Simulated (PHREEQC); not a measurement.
Model water analysis in mg/L, 25 °C, pH 6.86, pe 12.9:

| constituent | mg/L |
|---|---|
| Na | 2680 |
| K | 1630 |
| Ca | 73.5 |
| Mg | 196 |
| Cl | 4450 |
| S(6) as SO4 | 2760 |
| Alkalinity as HCO3 | 0.000221 |
| Ba | 2.75 |

Cl is adjusted to close the charge balance.
Valence states are taken as typed.

Model: ion-association model, phreeqc.dat, run in PHREEQC.

Task: The ionic strength comes out as 0.197 mol/kgw. What activity coefficients do KSO4-, Ca+2, Ba+2, Mg+2, K+ get?

Result: KSO4- 0.75, Ca+2 0.32, Ba+2 0.29, Mg+2 0.34, K+ 0.71.

This is a speciation only: nothing precipitates in the calculation. The solution is supersaturated, for example in Barite, so a real one may precipitate; this is no full list. Complexes and solids missing from the database can't appear.
